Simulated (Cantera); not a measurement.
What does this Cantera script print?

```python
import numpy as np
import cantera as ct

gas = ct.Solution("gri30.yaml")
gas.TPX = 1223, 100000, {'C2H4': 1, 'O2': 4.29, 'N2': 11.1}
reactor = ct.IdealGasReactor(gas, energy="on", clone=False)
net = ct.ReactorNet([reactor])
net.rtol, net.atol = 1e-08, 1e-16
show = ['C2H4', 'O2', 'CO2', 'CH4', 'CH2O', 'CH2']
times = np.geomspace(6e-06, 2, 11)

steps = ct.SolutionArray(gas, extra=["t"])
rows = []
print(f"{'t/s':>10s}{'T/K':>9s}{'P/Pa':>11s}" + "".join(f"{s:>11s}" for s in show))
for t in times:
    while net.time < t:
        t_next = net.step()
        steps.append(gas.state, t=t_next)
    rows.append([np.interp(t, steps.t, y) for y in (steps.T, steps.P, *steps(*show).X.T)])
    print(f"{t:10.3e}{rows[-1][0]:9.1f}{rows[-1][1]:11.4g}" + "".join(f"{x:11.3e}" for x in rows[-1][2:]))
rate = np.gradient(steps.T, steps.t)
print("integrator steps:", len(steps.t))
if steps.T.max() > steps.T[0] + 200:
    print(f"time of steepest temperature rise: {steps.t[rate.argmax()]:.4e} s")
gas.TPX = 1223, 100000, {'C2H4': 1, 'O2': 4.29, 'N2': 11.1}
gas.equilibrate("UV")
print(f"equilibrium (UV): T = {gas.T:.1f} K  " + "  ".join(f"{s} {gas[s].X[0]:.3e}" for s in show))
```

Output:

```
       t/s      T/K       P/Pa       C2H4         O2        CO2        CH4       CH2O        CH2
 6.000e-06   1223.0      1e+05  6.101e-02  2.617e-01  3.336e-18  4.678e-14  3.168e-12  1.903e-19
 2.140e-05   1223.0      1e+05  6.101e-02  2.617e-01  1.965e-16  2.431e-12  5.021e-11  3.593e-18
 7.634e-05   1223.0      1e+05  6.101e-02  2.617e-01  5.673e-14  5.531e-10  6.011e-09  5.328e-16
 2.723e-04   2922.1  2.505e+05  6.941e-24  8.509e-02  7.341e-02  5.774e-16  3.033e-10  2.013e-14
 9.712e-04   2916.2  2.493e+05  7.063e-24  7.670e-02  7.494e-02  6.268e-16  3.021e-10  1.863e-14
 3.464e-03   2914.2   2.49e+05  7.039e-24  7.586e-02  7.503e-02  6.276e-16  3.014e-10  1.837e-14
 1.236e-02   2914.2   2.49e+05  7.039e-24  7.586e-02  7.503e-02  6.276e-16  3.014e-10  1.837e-14
 4.407e-02   2914.2   2.49e+05  7.039e-24  7.586e-02  7.503e-02  6.276e-16  3.014e-10  1.837e-14
 1.572e-01   2914.2   2.49e+05  7.039e-24  7.586e-02  7.503e-02  6.276e-16  3.014e-10  1.837e-14
 5.607e-01   2914.2   2.49e+05  7.039e-24  7.586e-02  7.503e-02  6.276e-16  3.014e-10  1.837e-14
 2.000e+00   2914.2   2.49e+05  7.039e-24  7.586e-02  7.503e-02  6.276e-16  3.014e-10  1.837e-14
integrator steps: 1709
time of steepest temperature rise: 2.1442e-04 s
equilibrium (UV): T = 2914.2 K  C2H4 8.303e-24  O2 7.586e-02  CO2 7.503e-02  CH4 8.844e-16  CH2O 3.014e-10  CH2 2.107e-14
```

Computed with Cantera and GRI-Mech 3.0 (53 species, 325 reactions). GRI-Mech 3.0 was tuned for natural gas; its chemistry of ethylene as a main component is partial and can be far from experiment.
